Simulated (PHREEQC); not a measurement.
PHREEQC input (ion-association model, phreeqc.dat):

```
SOLUTION 1
  temp 18
  units mg/L
  pH 3.14
  pe 12.9
  Na 142
  K 314
  Ca 248
  Mg 17.3
  Cl 346
  S(6) 902 as SO4
  Zn 5.6
  B 0.999
  Li 0.0239
END
```

Output (species under 1e-10 mol/kgw left out):

```
Initial solution 1.

-----------------------------Solution composition------------------------------

	Elements           Molality       Moles

	B                 9.260e-05   9.260e-05
	Ca                6.200e-03   6.200e-03
	Cl                9.779e-03   9.779e-03
	K                 8.046e-03   8.046e-03
	Li                3.451e-06   3.451e-06
	Mg                7.130e-04   7.130e-04
	Na                6.189e-03   6.189e-03
	S(6)              9.408e-03   9.408e-03
	Zn                8.584e-05   8.584e-05

----------------------------Description of solution----------------------------

                                       pH  =   3.140
                                       pe  =  12.900
    Specific Conductance (µS/cm,  18°C)  = 2630
                        Density (g/cm³)  =   1.00030
                               Volume (L)  =   1.00168
                        Activity of water  =   0.999
                 Ionic strength (mol/kgw)  =   3.755e-02
                       Mass of water (kg)  =   1.000e+00
                 Total alkalinity (eq/kg)  =  -1.105e-03
                       Temperature (°C)  =  18.00
                  Electrical balance (eq)  =   7.460e-04
 Percent error, 100*(Cat-|An|)/(Cat+|An|)  =   1.49
                               Iterations  =   4
                                  Total H  = 1.110138e+02
                                  Total O  = 5.554413e+01

----------------------------Distribution of species----------------------------

                                               Log       Log       Log    mole V
   Species          Molality    Activity  Molality  Activity     Gamma  cm³/mol

   H+              8.359e-04   7.244e-04    -3.078    -3.140    -0.062      0.00
   H2O             5.551e+01   9.993e-01     1.744    -0.000     0.000     18.04
B             9.260e-05
   H3BO3           9.260e-05   9.340e-05    -4.033    -4.030     0.004     38.65
Ca            6.200e-03
   Ca+2            4.729e-03   2.423e-03    -2.325    -2.616    -0.290    -17.81
   CaSO4           1.463e-03   1.476e-03    -2.835    -2.831     0.004      7.21
   CaHSO4+         7.619e-06   6.393e-06    -5.118    -5.194    -0.076     (0)
Cl            9.779e-03
   Cl-             9.778e-03   8.156e-03    -2.010    -2.089    -0.079     17.97
   ZnCl+           5.779e-07   4.830e-07    -6.238    -6.316    -0.078    -21.55
   ZnCl2           3.973e-09   4.008e-09    -8.401    -8.397     0.004    117.20
K             8.046e-03
   K+              7.872e-03   6.558e-03    -2.104    -2.183    -0.079      8.89
   KSO4-           1.737e-04   1.469e-04    -3.760    -3.833    -0.073     34.04
Li            3.451e-06
   Li+             3.397e-06   2.886e-06    -5.469    -5.540    -0.071     -1.06
   LiSO4-          5.401e-08   4.553e-08    -7.268    -7.342    -0.074     (0)
Mg            7.130e-04
   Mg+2            5.225e-04   2.728e-04    -3.282    -3.564    -0.282    -21.14
   MgSO4           1.905e-04   1.922e-04    -3.720    -3.716     0.004      5.54
Na            6.189e-03
   Na+             6.084e-03   5.125e-03    -2.216    -2.290    -0.075     -1.65
   NaSO4-          1.049e-04   8.870e-05    -3.979    -4.052    -0.073     15.30
S(6)          9.408e-03
   SO4-2           7.180e-03   3.614e-03    -2.144    -2.442    -0.298     14.03
   CaSO4           1.463e-03   1.476e-03    -2.835    -2.831     0.004      7.21
   HSO4-           2.615e-04   2.195e-04    -3.582    -3.659    -0.076     39.88
   MgSO4           1.905e-04   1.922e-04    -3.720    -3.716     0.004      5.54
   KSO4-           1.737e-04   1.469e-04    -3.760    -3.833    -0.073     34.04
   NaSO4-          1.049e-04   8.870e-05    -3.979    -4.052    -0.073     15.30
   ZnSO4           2.399e-05   2.420e-05    -4.620    -4.616     0.004     22.96
   CaHSO4+         7.619e-06   6.393e-06    -5.118    -5.194    -0.076     (0)
   Zn(SO4)2-2      1.514e-06   7.511e-07    -5.820    -6.124    -0.305    -18.76
   LiSO4-          5.401e-08   4.553e-08    -7.268    -7.342    -0.074     (0)
Zn            8.584e-05
   Zn+2            5.975e-05   3.018e-05    -4.224    -4.520    -0.297    -24.45
   ZnSO4           2.399e-05   2.420e-05    -4.620    -4.616     0.004     22.96
   Zn(SO4)2-2      1.514e-06   7.511e-07    -5.820    -6.124    -0.305    -18.76
   ZnCl+           5.779e-07   4.830e-07    -6.238    -6.316    -0.078    -21.55
   ZnCl2           3.973e-09   4.008e-09    -8.401    -8.397     0.004    117.20

------------------------------Saturation indices-------------------------------

  Phase               SI** log IAP   log K(291 K,   1 atm)

  Gypsum           -0.48     -5.06   -4.58  CaSO4:2H2O
  H2(g)           -32.12    -35.20   -3.08  H2
  H2O(g)           -1.69     -0.00    1.69  H2O
  Halite           -5.94     -4.38    1.56  NaCl
  O2(g)           -21.46    -24.30   -2.84  O2
  Sylvite          -5.14     -4.27    0.86  KCl
  Zn(OH)2(e)       -9.74      1.76   11.50  Zn(OH)2

**For a gas, SI = log10(fugacity). Fugacity = pressure * phi / 1 atm.
  For ideal gases, phi = 1.
```

This is a speciation only: nothing precipitates in the calculation. Rows of some solids may be left out of the saturation table. Solids whose constants lack an enthalpy keep their 25 °C log K in the table.
